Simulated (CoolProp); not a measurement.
A single-stage vapour-compression cycle with the fluid: evaporating at 314.15 K (dew point), condensing at 373.15 K (bubble point), superheat 0 K, subcooling 0 K, compressor efficiency 0.85, no pressure losses. The same conditions are run with several fluids, on thermodynamics alone (safety and materials aside).

The numbers come from the reference Helmholtz-energy equation of state of each fluid (R236FA: Pan 2012; n-perfluoropentane: Gao 2022; 1-butene: Lemmon 2005; cyclopentane: Gedanitz 2015; R1233zd(E): Akasaka 2022; n-hexane: Thol 2019) in CoolProp.

Question: Rank R236FA, n-perfluoropentane, 1-butene, cyclopentane, R1233zd(E), n-hexane by cooling COP, highest first.

Answer: cyclopentane (3.62), n-hexane (3.26), R1233zd(E) (3.16), 1-butene (2.96), R236FA (2.28), n-perfluoropentane (1.50)

```csv
fluid,pressure ratio,discharge temperature (K),refrigerating effect (kJ/kg),volumetric capacity (kJ/m³)
R236FA,4.30,373.1,53.3,1610
n-perfluoropentane,5.05,373.2,19.3,352
1-butene,3.80,373.4,187,2140
cyclopentane,5.44,374.6,274,581
R1233zd(E),4.68,373.1,106,1270
n-hexane,6.36,373.2,209,273
```

The compression ends wet for: R236FA; n-perfluoropentane; R1233zd(E); n-hexane.
